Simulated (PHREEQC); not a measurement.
# Hard or scaling water (model solution)

Make-up at 25 °C: 0.084 mol BaCl2, 0.011 mol Na2SO4 and 1.7 mol NaCl per kg of water. Closed to the air; pH follows from the charge balance.

Model: ion-association model with the Debye-Hückel limiting law, wateq4f.dat, run in PHREEQC.

This is a speciation only: nothing precipitates in the calculation.

### Question
Estimate the activity of water.

### Answer
activity of water 0.937.

### Question
In which forms is S present?

### Answer
SO4-2 99 %, NaSO4- 1.1 % of the S.

Examples of supersaturated solids here: Barite. Others may be too. Ionic strength above about 0.7 mol/kgw puts this run outside the model's range.
